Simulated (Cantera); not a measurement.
Stirred combustor or abatement burner

A perfectly stirred reactor is fed with C2H4 : O2 : N2 = 1 : 6.67 : 25.1 (molar parts), at 0.690 bar; it is adiabatic with a 500 K inlet, and is followed from long to short residence time, starting on the burning branch (τ in s: 0.042, 0.018, 0.008, 0.0035, 0.0015, 0.00068, 0.0003, 0.00013, 5.7e-05, 2.5e-05, 1.1e-05).

Detailed kinetics in Cantera: GRI-Mech 3.0 (53 species, 325 reactions). GRI-Mech 3.0 was tuned for natural gas; its chemistry of ethylene as a main component is partial and can be far from experiment.

```csv
τ (s),T (K),x C2H4,x O2,x HCO,x H2O2,x HO2,x H2
0.042,1637,1.11e-5,0.112,4.72e-8,1.17e-7,3.95e-6,0.000133
0.018,1627,1.75e-5,0.112,1.17e-7,1.66e-7,6.34e-6,0.000224
0.0080,1611,2.72e-5,0.112,2.75e-7,2.33e-7,9.74e-6,0.000361
0.0035,1586,4.41e-5,0.113,6.54e-7,3.32e-7,1.47e-5,0.000570
0.0015,1547,7.82e-5,0.114,1.57e-6,4.92e-7,2.23e-5,0.000872
0.00068,1493,0.000153,0.116,3.49e-6,7.60e-7,3.42e-5,0.00126
0.00030,1407,0.000431,0.122,7.99e-6,1.44e-6,6.42e-5,0.00199
0.00013,500,0.0305,0.204,<1e-12,<1e-12,<1e-12,<1e-12
5.7e-5,500,0.0305,0.204,<1e-12,<1e-12,<1e-12,<1e-12
2.5e-5,500,0.0305,0.204,<1e-12,<1e-12,<1e-12,<1e-12
1.1e-5,500,0.0305,0.204,<1e-12,<1e-12,<1e-12,<1e-12
```
x: mole fraction; the columns are a selection and need not sum to one.
